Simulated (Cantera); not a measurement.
Input: 1 mol Al2O3, 0.16 mol MgCl2, 0.6 mol O2, equilibrated at 2027 °C and 1.33 mbar.

Cantera equilibrium calculation (NASA polynomials, part measured and part estimated; ideal gas, pure solids and liquids). Candidate condensed phases: Al, AlCl3, Al2O3, Mg, MgAl2O4, MgCl2, MgO; 22 gas species. Mutual solubility and eutectic melting of coexisting phases are not modelled. Condensed phases not in the tables: alloys, solid solutions and most ternary compounds. The numbers say what is thermodynamically allowed, not how fast it happens.

Base state: O2 0.541, Cl 0.351, O 0.100, MgCl2 0.00422, Mg 0.00241, AlOCl 0.000860, MgCl 0.000352, MgO 0.000173 (mole fractions); condensed: Al2O3(s) + MgAl2O4(s).

Question: What changes in the equilibrium state with this change: MgCl2 from 0.16 to 2.5 mol?

Answer: 
| species | before | after |
|---|---|---|
| Cl | 0.351 | 0.602 |
| MgCl2 | 0.00422 | 0.290 |
| Mg | 0.00241 | 0.0563 |
| O2 | 0.541 | 0.0165 |
| MgCl | 0.000352 | 0.0141 |
| O | 0.100 | 0.0175 |
| AlOCl | 0.000860 | 0.00174 |
| AlCl3 | 6.78e-7 | 2.31e-5 |
| AlCl2 | 5.83e-6 | 0.000116 |
| AlCl | 5.75e-5 | 0.000667 |
| Al2O3(s), mol | 0.846 | 0 |
| MgAl2O4(s), mol | 0.154 | 0.995 |
The tables' values for AlCl2 are old estimates; treat these amounts as uncertain.

Question: What changes in the equilibrium state with this change: pressure from 1.33 mbar to 0.100 bar?

Answer: 
```csv
species,before,after
O2,0.541,0.633
Cl,0.351,0.322
MgCl2,0.00422,0.0283
O,0.100,0.0125
AlOCl,0.000860,0.000257
Mg,0.00241,3.43e-6
AlO,1.36e-5,5.91e-8
AlCl3,6.78e-7,0.000102
"Al2O3(s), mol",0.846,0.863
"MgAl2O4(s), mol",0.154,0.136
```
The tables' values for AlCl2 are old estimates; treat these amounts as uncertain.
